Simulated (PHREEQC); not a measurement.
BaCl2 is added in steps, without added water, to 1 kg of water holding 11 mmol/kgw SrCl2, 0.038 mmol/kgw Na2SO4 and 11 mmol/kgw NaCl, at 40 °C. Oxygen alone is held at its pressure in air (log pO2 = -0.68). CO2 from the air is kept out. The run lets Barite, Celestite, Halite, Mirabilite precipitate or redissolve, and no other solid.

Base run: PHREEQC, ion-association model, wateq4f.dat. Each further column changes one thing. The table gives SrSO4 (mol/kgw).

| BaCl2 added (mol) | base | SrCl2 from 0.011 to 0.0022 mol/kgw | 0.014 mol/kgw HCl added | NaCl from 0.011 to 0.055 mol/kgw | no solid may form |
|---|---|---|---|---|---|
| 0 | 1.35e-5 | 5.56e-6 | 7.74e-6 | 9.59e-6 | 1.35e-5 |
| 0.003125 | 1.41e-7 | 2.80e-8 | 1.41e-7 | 1.42e-7 | 1.05e-5 |
| 0.009375 | 4.67e-8 | 9.29e-9 | 4.68e-8 | 4.71e-8 | 7.32e-6 |
| 0.0125 | 3.51e-8 | 6.98e-9 | 3.51e-8 | 3.53e-8 | 6.37e-6 |
| 0.01875 | 2.34e-8 | 4.66e-9 | 2.35e-8 | 2.36e-8 | 5.07e-6 |
| 0.02187 | 2.01e-8 | 4.00e-9 | 2.01e-8 | 2.02e-8 | 4.61e-6 |
| 0.02813 | 1.57e-8 | 3.12e-9 | 1.57e-8 | 1.58e-8 | 3.91e-6 |
| 0.03125 | 1.41e-8 | 2.81e-9 | 1.42e-8 | 1.42e-8 | 3.63e-6 |
| 0.0375 | 1.18e-8 | 2.35e-9 | 1.18e-8 | 1.19e-8 | 3.19e-6 |
| 0.04063 | 1.09e-8 | 2.17e-9 | 1.09e-8 | 1.10e-8 | 3.01e-6 |
| 0.04688 | 9.47e-9 | 1.89e-9 | 9.49e-9 | 9.52e-9 | 2.71e-6 |
| 0.05 | 8.89e-9 | 1.77e-9 | 8.91e-9 | 8.94e-9 | 2.58e-6 |

Constants without temperature data keep their 25 °C values here. In at least one series the solution becomes supersaturated in solids that the run did not let form, among them Barite.
